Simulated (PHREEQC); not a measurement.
Predominance of Ca at 25 °C: total Ca 8e-06 mol/kgw, in an inert sodium salt; pH is set by adding NaOH or an inert acid, and the ionic strength runs from 0.010 to 0.63 mol/kgw over the map. No CO2 enters from the air. The second axis is log10 of total P in mol/kgw; Ca is present as Ca, under 0.21 atm of O2. Solids allowed: Portlandite, Hydroxyapatite. Others were left out.  Each point names the form that holds most of the Ca.

Model: ion-association model, wateq4f.dat, run in PHREEQC.

**Question.** At log total P = -1.2, how does the predominant form change with pH (grid from 4 to 13, step 0.75)?

**Answer.** Ca+2 at pH 4 to 6.25; CaHPO4 (aq) at pH 7 to 7.75; CaPO4- at pH 8.5 to 13.

**Question.** At log total P = -2.87, how does the predominant form change with pH (grid from 4 to 13, step 0.75)?

**Answer.** Ca+2 at pH 4 to 8.5; Hydroxyapatite (solid) at pH 9.25 to 13.

Phases and species missing from the database can't appear, and slow reactions may keep a real system off this map. H3PO4, which wateq4f.dat lacks, is added to it with the constant of phreeqc.dat.
